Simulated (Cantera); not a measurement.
What does this Cantera script print?

```python
import numpy as np
import cantera as ct

gas_names = """
    C CCL CCLF3 CCL2 CCL2F2 CCL3 CCL3F CCL4 CF CF2 CF3 CF4 CH CHCL CHCLF2 CHCL2F CHCL3 CHF3 CH2 CH2CLF
    CH2CL2 CH2F2 CH3 CH3CL CH3F CH4 C2 C2CL2 C2CL4 C2CL6 C2F2 C2F4 C2H C2HCL C2HF C2H2,acetylene
    C2H2,vinylidene C2H3,vinyl C2H4 C2H5 C2H6 C3 C3H3,propargyl C3H4,allene C3H4,propyne C3H4,cyclo-
    C3H5,allyl C3H6,propylene C3H6,cyclo- C3H7,n-propyl C3H7,i-propyl C3H8 C4 C4H2 C4H4,1,3-cyclo-
    C4H6,butadiene C4H6,2-butyne C4H6,cyclo- C4H8,1-butene C4H8,cis2-buten C4H8,tr2-butene
    C4H8,isobutene C4H8,cyclo- C4H9,n-butyl C4H9,i-butyl C4H9,s-butyl C4H9,t-butyl C4H10,isobutane
    C4H10,n-butane C5 C5H6,1,3cyclo- C5H8,cyclo- C5H10,1-pentene C5H10,cyclo- C5H11,pentyl
    C5H11,t-pentyl C5H12,n-pentane C5H12,i-pentane CH3C(CH3)2CH3 C6H2 C6H5,phenyl C6H6 C6H10,cyclo-
    C6H12,1-hexene C6H12,cyclo- C6H13,n-hexyl C7H7,benzyl C7H8 C7H14,1-heptene C7H15,n-heptyl
    C7H16,n-heptane C8H8,styrene C8H10,ethylbenz C8H16,1-octene C8H17,n-octyl C8H18,isooctane
    C8H18,n-octane C9H19,n-nonyl C10H8,naphthale C10H21,n-decyl C12H9,o-bipheny C12H10,bipheny CL CLF
    CLF3 CL2 F F2 H HCL HF H2 H2F2 H3F3 H4F4 H5F5 H6F6 H7F7
""".split()
cond_names = """
    C(gr) C6H6(L) C7H8(L) C8H18(L),n-octa
""".split()


def load(file, names, dense=False):
    # The tables refer to 1 bar. Condensed volumes are neglected.
    table = {s.name: s for s in ct.Species.list_from_file(file)}
    out = []
    for n in names:
        d = dict(table[n].input_data)
        d["thermo"] = dict(d["thermo"], **{"reference-pressure": 1e5})
        if dense:
            d["equation-of-state"] = {"model": "constant-volume", "density": "1e6 g/cm^3"}
        out.append(ct.Species.from_dict(d))
    return out


gas = ct.Solution(thermo="ideal-gas", species=load("nasa_gas.yaml", gas_names))
cond = {s.name: ct.Solution(thermo="fixed-stoichiometry", species=[s], name=s.name)
        for s in load("nasa_condensed.yaml", cond_names, dense=True)}
atoms = {
    'CF4': {'C': 1, 'F': 4},
    'HCl': {'H': 1, 'CL': 1},
    'H2': {'H': 2},
}
top_T = {'C(gr)': 4500}  # K; cautious upper limits of use, not melting points


def equilibrate(T, P, feed):
    n = {}
    for name, mol in feed.items():
        for a, k in atoms[name].items():
            n[a] = n.get(a, 0.0) + k * mol
    gas.TPX = T, P, n
    mass = sum(n.values()) * gas.mean_molecular_weight
    gas.equilibrate("TP")
    valid = [c for c in cond.values() if c.min_temp <= T <= top_T.get(c.name, c.max_temp)]
    mix = ct.Mixture([(gas, mass / gas.mean_molecular_weight)] + [(c, 0.0) for c in valid])
    mix.T, mix.P = T, P
    mix.equilibrate("TP", solver="vcs", rtol=1e-11, max_steps=5000)
    return mix


results = []
feed = {'CF4': 1, 'HCl': 0.036, 'H2': 0.095}  # mol
P = 91  # Pa
for T in [1775, 1875, 1975, 2075, 2175, 2275, 2375]:
    mix = equilibrate(T, P, feed)
    results.append((T, P, feed, dict(zip(mix.species_names, mix.species_moles))))
    x = sorted(zip(gas.X, gas.species_names), reverse=True)
    print(f"T = {T:g} K  P = {P:g} Pa  gas = {mix.phase_moles(0):.4g} mol")
    print("   x: " + "  ".join(f"{s} {v:.3e}" for v, s in x if v > 1e-06))
    print("   condensed (mol): " + ("  ".join(f"{mix.phase(i).name} {mix.phase_moles(i):.4g}"
          for i in range(1, mix.n_phases) if mix.phase_moles(i) > 1e-12) or "none"))
```

Output:

```
T = 1775 K  P = 91 Pa  gas = 1.247 mol
   x: CF4 7.313e-01  HF 1.812e-01  CF2 3.845e-02  CL 2.873e-02  F 1.780e-02  CF3 2.374e-03  CCLF3 5.640e-05  HCL 5.591e-05  CF 2.345e-05  CLF 1.148e-05  CL2 9.552e-06
   condensed (mol): C(gr) 0.03728
T = 1875 K  P = 91 Pa  gas = 1.326 mol
   x: CF4 6.450e-01  HF 1.704e-01  CF2 9.820e-02  F 5.422e-02  CL 2.707e-02  CF3 4.881e-03  CF 1.300e-04  CCLF3 3.007e-05  HCL 2.687e-05  CLF 1.281e-05  CL2 3.391e-06  C2F4 1.271e-06
   condensed (mol): C(gr) 0.007593
T = 1975 K  P = 91 Pa  gas = 1.515 mol
   x: CF4 4.987e-01  F 1.669e-01  CF2 1.539e-01  HF 1.492e-01  CL 2.373e-02  CF3 7.130e-03  CF 3.616e-04  CLF 1.477e-05  CCLF3 1.209e-05  HCL 1.053e-05  C2F4 1.277e-06  CL2 1.142e-06
   condensed (mol): none
T = 2075 K  P = 91 Pa  gas = 1.997 mol
   x: F 3.681e-01  CF4 2.566e-01  CF2 2.348e-01  HF 1.132e-01  CL 1.801e-02  CF3 8.156e-03  CF 1.161e-03  CLF 1.145e-05  HCL 4.137e-06  CCLF3 3.690e-06  C2F2 1.429e-06  C2F4 1.331e-06  H 1.322e-06
   condensed (mol): none
T = 2175 K  P = 91 Pa  gas = 2.703 mol
   x: F 5.330e-01  CF2 2.993e-01  HF 8.362e-02  CF4 6.092e-02  CL 1.331e-02  CF3 5.659e-03  CF 4.118e-03  CLF 6.084e-06  C2F2 5.066e-06  H 3.248e-06  HCL 2.262e-06  C2F4 1.047e-06
   condensed (mol): none
T = 2275 K  P = 91 Pa  gas = 3.165 mol
   x: F 6.508e-01  CF2 2.459e-01  HF 7.140e-02  CL 1.137e-02  CF 9.884e-03  CF4 8.212e-03  CF3 2.327e-03  C3 1.152e-05  H 9.540e-06  C2F2 9.212e-06  C 6.094e-06  CLF 3.347e-06  HCL 1.897e-06  C2 1.019e-06
   condensed (mol): C(gr) 0.1568
T = 2375 K  P = 91 Pa  gas = 3.5 mol
   x: F 7.579e-01  CF2 1.490e-01  HF 6.454e-02  CF 1.649e-02  CL 1.028e-02  CF4 8.957e-04  CF3 7.262e-04  C3 7.026e-05  C 2.994e-05  H 2.761e-05  C2F2 8.934e-06  C2 6.325e-06  CLF 1.960e-06  HCL 1.817e-06
   condensed (mol): C(gr) 0.414
```

Method: chemical equilibrium by Gibbs-energy minimisation in Cantera with the NASA 1993 tables (ideal gas, pure condensed phases). Gases not in the tables: C2F6 and larger saturated fluorocarbons.
